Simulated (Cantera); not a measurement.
Cantera run:

```python
import numpy as np
import cantera as ct

gas_names = """
    O2 N2
""".split()
cond_names = """
    Cr(cr) CrN(s) Cr2N(s) Cr2O3(s)
""".split()


def load(file, names, dense=False):
    # The tables refer to 1 bar. Condensed volumes are neglected.
    table = {s.name: s for s in ct.Species.list_from_file(file)}
    out = []
    for n in names:
        d = dict(table[n].input_data)
        d["thermo"] = dict(d["thermo"], **{"reference-pressure": 1e5})
        if dense:
            d["equation-of-state"] = {"model": "constant-volume", "density": "1e6 g/cm^3"}
        out.append(ct.Species.from_dict(d))
    return out


species = {s.name: s for s in load("nasa_gas.yaml", gas_names) + load("nasa_condensed.yaml", cond_names)}
T = 1525
g = {n: (s.thermo.h(T) - T * s.thermo.s(T)) / (ct.gas_constant * T * np.log(10)) for n, s in species.items()}
valid = cond_names  # the entries whose range holds T


def stable(la, lb):
    # potentials (over RT ln 10) of the two non-metals from log10 p(O2) and log10 p(N2) in bar
    mu = {}
    mu["O"] = (g["O2"] + la) / 2
    mu["N"] = (g["N2"] + lb) / 2
    cost = {}
    for n in valid:
        c = species[n].composition
        cost[n] = (g[n] - sum(c.get(e, 0) * m for e, m in mu.items())) / c["Cr"]
    return min(cost, key=cost.get)


results = []
for lb in [1, 0.1, -0.8, -1.8, -2.7, -3.6, -4.5, -5.4, -6.3, -7.2, -8.2, -9.1, -10]:
    row = [stable(la, lb) for la in [-17, -15.6, -14.2, -12.8, -11.5, -10.1, -8.7, -7.3, -5.9, -4.5, -3.2, -1.8, -0.4, 1]]
    results.append(row)
    print(f"{lb:6.1f}  " + " ".join(f"{valid.index(n):x}" for n in row))
print("key: " + ", ".join(f"{i:x} {n}" for i, n in enumerate(valid)))
```

Output:

```
   1.0  1 3 3 3 3 3 3 3 3 3 3 3 3 3
   0.1  2 3 3 3 3 3 3 3 3 3 3 3 3 3
  -0.8  2 3 3 3 3 3 3 3 3 3 3 3 3 3
  -1.8  0 3 3 3 3 3 3 3 3 3 3 3 3 3
  -2.7  0 3 3 3 3 3 3 3 3 3 3 3 3 3
  -3.6  0 3 3 3 3 3 3 3 3 3 3 3 3 3
  -4.5  0 3 3 3 3 3 3 3 3 3 3 3 3 3
  -5.4  0 3 3 3 3 3 3 3 3 3 3 3 3 3
  -6.3  0 3 3 3 3 3 3 3 3 3 3 3 3 3
  -7.2  0 3 3 3 3 3 3 3 3 3 3 3 3 3
  -8.2  0 3 3 3 3 3 3 3 3 3 3 3 3 3
  -9.1  0 3 3 3 3 3 3 3 3 3 3 3 3 3
 -10.0  0 3 3 3 3 3 3 3 3 3 3 3 3 3
key: 0 Cr(cr), 1 CrN(s), 2 Cr2N(s), 3 Cr2O3(s)
```

Source: NASA polynomial tables (part measured, part estimated), evaluated in Cantera.
